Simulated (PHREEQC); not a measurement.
Predominance of Mn at 25 °C: total Mn 2e-06 mol/kgw, in an inert sodium salt; pH is set by adding NaOH or an inert acid, and the ionic strength runs from 0.010 to 0.15 mol/kgw over the map. No CO2 enters from the air. The second axis is pe, inside the stability field of water, with full redox equilibrium. Only these solids could form: Pyrochroite, Pyrolusite, Manganite, Hausmannite, Bixbyite.  Each point names the form that holds most of the Mn.

All values are PHREEQC results (ion-association model, wateq4f.dat), not measurements.

### Question
Which form predominates at each of these points? (1) pH 8, pe 11 (Eh 0.65 V); (2) pH 11, pe 2 (Eh 0.12 V); (3) pH 9, pe -2.5 (Eh -0.15 V); (4) pH 13, pe 5 (Eh 0.30 V); (5) pH 3, pe 14 (Eh 0.83 V); (6) pH 13, pe -7 (Eh -0.41 V); (7) pH 11, pe 0.5 (Eh 0.03 V).

### Answer
(1) Pyrolusite (solid); (2) Hausmannite (solid); (3) Mn+2; (4) Pyrolusite (solid); (5) Mn+2; (6) Pyrochroite (solid); (7) Hausmannite (solid).

Phases and species missing from the database can't appear, and slow reactions may keep a real system off this map.
